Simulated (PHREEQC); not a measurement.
TMAH is added in steps, without added water, to 1 kg of water holding 76 mmol/kgw HF, 11 mmol/kgw (NH4)2SiF6, 0.036 mmol/kgw H3AsO4 and 0.11 mmol/kgw HCl, at 20 °C. Oxygen alone is held at its pressure in air (log pO2 = -0.68). CO2 from the air is kept out. Solids allowed: SiO2(a). Others were left out.

Base run: PHREEQC, ion-association model, wateq4f.dat. Each further column changes one thing. The table gives HAsO4-2 (mol/kgw).

| TMAH added (mol) | base | HCl left out | HF replaced by NH4F at the same molality | diluted 2-fold with water | no solid may form |
|---|---|---|---|---|---|
| 0 | 2.95e-10 | 2.98e-10 | 1.04e-6 | 2.18e-10 | 2.95e-10 |
| 0.01417 | 1.14e-9 | 1.15e-9 | 3.34e-6 | 1.45e-9 | 1.14e-9 |
| 0.02833 | 3.11e-9 | 3.13e-9 | 5.06e-6 | 7.77e-9 | 3.11e-9 |
| 0.0425 | 7.24e-9 | 7.29e-9 | [?] | 5.19e-7 | 7.24e-9 |
| 0.04958 | 1.11e-8 | 1.12e-8 | 3.47e-5 | 8.91e-7 | 1.11e-8 |
| 0.06375 | 3.30e-8 | 3.33e-8 | 3.55e-5 | 1.77e-5 | 3.30e-8 |
| 0.07792 | 1.72e-6 | 1.75e-6 | 3.54e-5 | 8.44e-6 | 1.72e-6 |
| 0.09208 | 3.53e-6 | 3.54e-6 | 3.51e-5 | 1.50e-6 | 4.27e-6 |
| 0.1062 | 5.36e-6 | 5.38e-6 | 3.45e-5 | 7.86e-7 | 7.28e-6 |
| 0.1204 | 3.03e-5 | 3.18e-5 | 3.34e-5 | 5.21e-7 | 2.93e-5 |
| 0.1275 | 3.54e-5 | 3.54e-5 | 3.25e-5 | 4.43e-7 | 3.54e-5 |
| 0.1417 | 3.27e-5 | 3.26e-5 | 2.91e-5 | [?] | 3.40e-5 |
| 0.1558 | 1.08e-5 | [?] | 9.48e-6 | 2.73e-7 | 1.08e-5 |
| 0.17 | 2.55e-6 | 2.54e-6 | [?] | 2.28e-7 | 2.55e-6 |

**Question.** What belongs in the gaps?

**Answer.** 
- 0.0425, HF replaced by NH4F at the same molality: 9.75e-6
- 0.1417, diluted 2-fold with water: 3.39e-7
- 0.1558, HCl left out: 1.06e-5
- 0.17, HF replaced by NH4F at the same molality: 2.53e-6

(CH3)4N+ isn't in the database: it is added as a free cation with an ion size of 4 Å. wateq4f.dat counts part of the HF as a dimer, H2F2, which phreeqc.dat doesn't know; its constant is uncertain. SiF6-2 is the database's only silicon fluoride. In at least one series the solution becomes supersaturated in solids that the run did not let form, among them SiO2(a).
